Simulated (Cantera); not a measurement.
# Dilute partial oxidation

An isothermal, constant-pressure homogeneous reactor starts with C2H6 : O2 : N2 = 0.0035 : 0.0028 : 1 (molar parts), equivalence ratio 4.4, at 1025 K and 2.50 bar.

Detailed kinetics in Cantera: GRI-Mech 3.0 (53 species, 325 reactions).

| t (s) | x C2H6 | x O2 | x HCO | x H2O | x CH2CO | x O | x NO |
|---|---|---|---|---|---|---|---|
| 7.00e-5 | 0.00348 | 0.00278 | <1e-12 | <1e-12 | <1e-12 | <1e-12 | <1e-12 |
| 0.000449 | 0.00348 | 0.00278 | <1e-12 | 9.28e-11 | <1e-12 | <1e-12 | <1e-12 |
| 0.00288 | 0.00348 | 0.00278 | <1e-12 | 4.59e-9 | <1e-12 | 2.78e-12 | <1e-12 |
| 0.0185 | 0.00348 | 0.00278 | <1e-12 | 2.01e-7 | 2.47e-11 | 6.67e-12 | <1e-12 |
| 0.118 | 0.00340 | 0.00276 | 3.93e-12 | 2.90e-5 | 6.04e-8 | 1.04e-10 | <1e-12 |
| 0.759 | 8.24e-5 | 7.12e-5 | 2.25e-10 | 0.00272 | 5.22e-5 | 2.97e-10 | 1.14e-11 |
| 4.86 | 2.89e-5 | 1.46e-6 | 1.23e-12 | 0.00274 | 6.12e-6 | <1e-12 | 6.97e-12 |
| 31.2 | 2.00e-5 | 7.24e-9 | <1e-12 | 0.00274 | 1.46e-7 | <1e-12 | 6.61e-12 |
| 200 | 1.77e-5 | <1e-12 | <1e-12 | 0.00273 | 7.89e-9 | <1e-12 | 3.43e-12 |
x: mole fraction; the columns are a selection and need not sum to one.

Equilibrium at this temperature and pressure: C2H6 4.40e-8, O2 <1e-12, HCO <1e-12, H2O 2.46e-7, CH2CO 6.53e-11, O <1e-12, NO <1e-12 (gas phase only).
